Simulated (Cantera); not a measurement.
## Reactions in the system Cl-O-Ti

Source: NASA polynomial tables (part measured, part estimated), evaluated in Cantera. Values are per mole of reaction as written; species without (g) are pure solids or liquids, kept so even where they would boil at 1 bar. TiO: taken at fixed stoichiometry.

O2(g) + 2 TiCl4 → 8 Cl(g) + 2 TiO

```csv
T (K),ΔH° (kJ),ΔS° (J/K),ΔG° (kJ),log10 K
300,1493.3,680.7,1289.1,-224.45
373,1488.9,667.6,1239.9,-173.63
423,1486.2,660.9,1206.7,-149.01
473,1483.8,655.3,1173.8,-129.62
523,1481.4,650.6,1141.2,-113.97
```
